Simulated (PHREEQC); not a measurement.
Part of a PHREEQC output (ion-association model, wateq4f.dat) (species under 1e-09 mol/kgw left out):

```
Initial solution 1.

-----------------------------Solution composition------------------------------

	Elements           Molality       Moles

	Cl                6.920e-02   6.920e-02
	Cu(2)             2.100e-03   2.100e-03
	Na                6.500e-02   6.500e-02

----------------------------Description of solution----------------------------

                                       pH  =   5.225      Charge balance
                                       pe  =   4.000
                        Activity of water  =   0.998
                 Ionic strength (mol/kgw)  =   7.097e-02
                       Mass of water (kg)  =   1.000e+00
                 Total alkalinity (eq/kg)  =   6.231e-12
                       Temperature (°C)  =  25.00
                  Electrical balance (eq)  =   1.024e-11
 Percent error, 100*(Cat-|An|)/(Cat+|An|)  =   0.00
                               Iterations  =   9
                                  Total H  = 1.110124e+02
                                  Total O  = 5.550622e+01

----------------------------Distribution of species----------------------------

                                               Log       Log       Log    mole V
   Species          Molality    Activity  Molality  Activity     Gamma  cm³/mol

   H+              7.097e-06   5.957e-06    -5.149    -5.225    -0.076      0.00
   OH-             2.130e-09   1.677e-09    -8.672    -8.776    -0.104     (0)
   H2O             5.551e+01   9.977e-01     1.744    -0.001     0.000     18.07
Cl            6.920e-02
   Cl-             6.904e-02   5.447e-02    -1.161    -1.264    -0.103     (0)
   CuCl+           1.572e-04   1.247e-04    -3.803    -3.904    -0.101     (0)
   CuCl2           3.589e-06   3.648e-06    -5.445    -5.438     0.007     (0)
Cu(2)         2.100e-03
   Cu+2            1.933e-03   8.507e-04    -2.714    -3.070    -0.356     (0)
   CuCl+           1.572e-04   1.247e-04    -3.803    -3.904    -0.101     (0)
   CuCl2           3.589e-06   3.648e-06    -5.445    -5.438     0.007     (0)
   Cu2(OH)2+2      2.159e-06   8.881e-07    -5.666    -6.052    -0.386     (0)
   CuOH+           1.796e-06   1.425e-06    -5.746    -5.846    -0.101     (0)
   Cu(OH)2         4.904e-07   4.985e-07    -6.309    -6.302     0.007     (0)
Na            6.500e-02
   Na+             6.500e-02   5.219e-02    -1.187    -1.282    -0.095     (0)

------------------------------Saturation indices-------------------------------

  Phase               SI** log IAP   log K(298 K,   1 atm)

  Atacamite         0.93      8.27    7.34  Cu2(OH)3Cl
  Cu(OH)2          -1.26      7.38    8.64  Cu(OH)2
  H2(g)           -18.45    -21.60   -3.15  H2
  H2O(g)           -1.51     -0.00    1.51  H2O
  Halite           -4.13     -2.55    1.58  NaCl
  Melanothallite   -9.33     -5.60    3.73  CuCl2
  O2(g)           -46.29    -49.18   -2.89  O2
  Tenorite         -0.24      7.38    7.62  CuO

**For a gas, SI = log10(fugacity). Fugacity = pressure * phi / 1 atm.
  For ideal gases, phi = 1.
```

**Question.** What share of the Cu does its main species hold, and what mean charge does dissolved Cu carry?

**Answer.** Cu+2 holds 92 % of the Cu; over all its species the charge per Cu is 1.92.

No solid was allowed to form. Examples of supersaturated solids here: Atacamite. Others may be too. Rows of some solids may be left out of the saturation table. The pe isn't typed and stays at its default of 4, so the indices of metals, sulfur and redox gases mean little.
